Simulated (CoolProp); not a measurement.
The fluid at 298.15 K and 0.637 MPa expands adiabatically to 0.109 MPa with isentropic efficiency 0.85. The same conditions are run with several fluids, on thermodynamics alone (safety and materials aside).

Model: reference Helmholtz-energy equation of state of each fluid (CF4 (R14): Platzer 1990; hydrogen chloride: Thol 2018; nitrogen: Span 2000; CHF3 (R23): Penoncello 2003), in CoolProp. The equations of Platzer and Polt are older, rougher fits.

Task: Rank CF4 (R14), hydrogen chloride, nitrogen, CHF3 (R23) by work (kJ/kg), highest first.

Result: nitrogen (104), hydrogen chloride (77.5), CHF3 (R23) (43.9), CF4 (R14) (36.6)

```csv
fluid,final temperature (K),final density (kg/m³)
CF4 (R14),238.8,4.87
hydrogen chloride,196.2,2.50
nitrogen,197.3,1.87
CHF3 (R23),227.6,4.12
```
